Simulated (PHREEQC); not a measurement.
PHREEQC input (ion-association model, phreeqc.dat):

```
SOLUTION 1
  temp 20
  units mol/kgw
  pH 7 charge
  F 0.340848
  N(-3) 0.17
  Si 4.8e-05
  B 0.00014
  Cl 0.0066
END
```

Output:

```
Initial solution 1.

-----------------------------Solution composition------------------------------

	Elements           Molality       Moles

	B                 1.400e-04   1.400e-04
	Cl                6.600e-03   6.600e-03
	F                 3.408e-01   3.408e-01
	N(-3)             1.700e-01   1.700e-01
	Si                4.800e-05   4.800e-05

----------------------------Description of solution----------------------------

                                       pH  =   2.939      Charge balance
                                       pe  =   4.000
    Specific Conductance (µS/cm,  20°C)  = 14125
                        Density (g/cm³)  =   1.00241
                               Volume (L)  =   1.00753
                        Activity of water  =   0.992
                 Ionic strength (mol/kgw)  =   1.715e-01
                       Mass of water (kg)  =   1.000e+00
                 Total alkalinity (eq/kg)  =  -1.774e-01
                       Temperature (°C)  =  20.00
                  Electrical balance (eq)  =   3.727e-18
 Percent error, 100*(Cat-|An|)/(Cat+|An|)  =   0.00
                               Iterations  =  12
                                  Total H  = 1.118693e+02
                                  Total O  = 5.550622e+01

----------------------------Distribution of species----------------------------

                                               Log       Log       Log    mole V
   Species          Molality    Activity  Molality  Activity     Gamma  cm³/mol

   H+              1.431e-03   1.152e-03    -2.844    -2.939    -0.094      0.00
   OH-             8.176e-12   5.896e-12   -11.087   -11.229    -0.142     -3.80
   H2O             5.551e+01   9.921e-01     1.744    -0.003     0.000     18.05
B             1.400e-04
   BF4-            1.396e-04   1.054e-04    -3.855    -3.977    -0.122     (0)
   BF3OH-          3.591e-07   2.711e-07    -6.445    -6.567    -0.122     (0)
   BF2(OH)2-       3.147e-09   2.376e-09    -8.502    -8.624    -0.122     (0)
   H3BO3           7.246e-12   7.538e-12   -11.140   -11.123     0.017     38.83
   BF(OH)3-        3.077e-13   2.323e-13   -12.512   -12.634    -0.122     (0)
   H2BO3-          4.546e-18   3.432e-18   -17.342   -17.464    -0.122     (0)
Cl            6.600e-03
   Cl-             6.600e-03   4.810e-03    -2.180    -2.318    -0.137     18.25
F             3.408e-01
   HF              1.240e-01   1.290e-01    -0.906    -0.889     0.017     12.26
   F-              1.132e-01   8.166e-02    -0.946    -1.088    -0.142     -1.04
   HF2-            5.136e-02   3.877e-02    -1.289    -1.411    -0.122     22.15
   BF4-            1.396e-04   1.054e-04    -3.855    -3.977    -0.122     (0)
   SiF6-2          4.800e-05   1.521e-05    -4.319    -4.818    -0.499     43.61
   BF3OH-          3.591e-07   2.711e-07    -6.445    -6.567    -0.122     (0)
   BF2(OH)2-       3.147e-09   2.376e-09    -8.502    -8.624    -0.122     (0)
   BF(OH)3-        3.077e-13   2.323e-13   -12.512   -12.634    -0.122     (0)
H(0)          1.900e-17
   H2              9.499e-18   9.881e-18   -17.022   -17.005     0.017     28.61
N(-3)         1.700e-01
   NH4+            1.700e-01   1.186e-01    -0.770    -0.926    -0.156     18.06
   NH3             3.937e-08   4.096e-08    -7.405    -7.388     0.017     24.19
O(0)          0.000e+00
   O2              0.000e+00   0.000e+00   -60.035   -60.018     0.017     29.98
Si            4.800e-05
   SiF6-2          4.800e-05   1.521e-05    -4.319    -4.818    -0.499     43.61
   H4SiO4          1.123e-17   1.168e-17   -16.950   -16.933     0.017     52.53
   H3SiO4-         1.707e-24   1.249e-24   -23.768   -23.903    -0.136     28.18
   H2SiO4-2        1.606e-34   5.274e-35   -33.794   -34.278    -0.483     (0)

------------------------------Saturation indices-------------------------------

  Phase               SI** log IAP   log K(293 K,   1 atm)

  Chalcedony      -13.32    -16.93   -3.61  SiO2
  H2(g)           -13.92    -17.01   -3.09  H2
  H2O(g)           -1.64     -0.00    1.63  H2O
  NH3(g)           -9.29     -7.39    1.90  NH3
  O2(g)           -57.16    -60.02   -2.85  O2
  Quartz          -12.87    -16.93   -4.06  SiO2
  SiO2(a)         -14.17    -16.93   -2.75  SiO2

**For a gas, SI = log10(fugacity). Fugacity = pressure * phi / 1 atm.
  For ideal gases, phi = 1.
```

This is a speciation only: nothing precipitates in the calculation. SiF6-2 is the database's only silicon fluoride. Real BF4- forms and hydrolyses slowly; the run takes it at equilibrium. Rows of some solids may be left out of the saturation table. The pe isn't typed and stays at its default of 4, so the indices of metals, sulfur and redox gases mean little. The printed conductance leaves out ions that have no diffusion coefficient in the database.
